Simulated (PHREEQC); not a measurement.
Consider water at 20 °C with 0.022 mol/kgw AlCl3 and 0.00023 mol/kgw LiI. Closed to the air; pH follows from the charge balance.

Computed with PHREEQC (ion-association model, wateq4f.dat).

### Question
Give the saturation index SI = log(IAP/K) of Al(OH)3(a) (Al(OH)3), Boehmite (AlOOH), Gibbsite (Al(OH)3), before anything precipitates. Which could form?

### Answer
Al(OH)3(a) -2.73; Boehmite -0.54; Gibbsite +0.00. All of them are undersaturated. (pH 3.62.)
